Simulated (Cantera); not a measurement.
Input (Python, Cantera) and output of one run.

```python
import numpy as np
import cantera as ct

gas_names = """
    O2 SO2
""".split()
cond_names = """
    Fe(d) FeO(L) FeS(L) Fe2O3(s) Fe3O4(s)
""".split()


# ... load() reads the species with a 1 bar reference pressure and builds the phases ...
species = {s.name: s for s in load("nasa_gas.yaml", gas_names) + load("nasa_condensed.yaml", cond_names)}
T = 1800
g = {n: (s.thermo.h(T) - T * s.thermo.s(T)) / (ct.gas_constant * T * np.log(10)) for n, s in species.items()}
valid = cond_names  # the entries whose range holds T


def stable(la, lb):
    # potentials (over RT ln 10) of the two non-metals from log10 p(O2) and log10 p(SO2) in bar
    mu = {}
    mu["O"] = (g["O2"] + la) / 2
    mu["S"] = (g["SO2"] + lb - 2 * mu["O"]) / 1
    cost = {}
    for n in valid:
        c = species[n].composition
        cost[n] = (g[n] - sum(c.get(e, 0) * m for e, m in mu.items())) / c["Fe"]
    return min(cost, key=cost.get)


results = []
for lb in [1, -0.1, -1.2, -2.4, -3.5, -4.6, -5.8, -6.9, -8]:
    row = [stable(la, lb) for la in [-20, -18.8, -17.6, -16.5, -15.3, -14.1, -12.9, -11.8, -10.6, -9.4, -8.2, -7.1, -5.9, -4.7, -3.5, -2.4, -1.2, 0]]
    results.append(row)
    print(f"{lb:6.1f}  " + " ".join(f"{valid.index(n):x}" for n in row))
print("key: " + ", ".join(f"{i:x} {n}" for i, n in enumerate(valid)))
```

Result:

```
   1.0  2 2 2 2 2 2 2 2 2 2 2 2 2 1 4 4 4 4
  -0.1  2 2 2 2 2 2 2 2 2 2 2 2 1 1 4 4 4 4
  -1.2  2 2 2 2 2 2 2 2 2 2 2 1 1 1 4 4 4 4
  -2.4  2 2 2 2 2 2 2 2 2 2 2 1 1 1 4 4 4 4
  -3.5  2 2 2 2 2 2 2 2 2 2 1 1 1 1 4 4 4 4
  -4.6  2 2 2 2 2 2 2 2 2 0 1 1 1 1 4 4 4 4
  -5.8  2 2 2 2 2 2 2 2 0 0 1 1 1 1 4 4 4 4
  -6.9  2 2 2 2 2 2 2 0 0 0 1 1 1 1 4 4 4 4
  -8.0  2 2 2 2 2 2 0 0 0 0 1 1 1 1 4 4 4 4
key: 0 Fe(d), 1 FeO(L), 2 FeS(L), 3 Fe2O3(s), 4 Fe3O4(s)
```

Cantera with NASA thermochemical tables; ideal gases at 1 bar, condensed phases pure. FeO, FeS: taken at fixed stoichiometry. Part of the grid cannot be reached: there another gas would pass 10 bar, or a non-metal would condense.
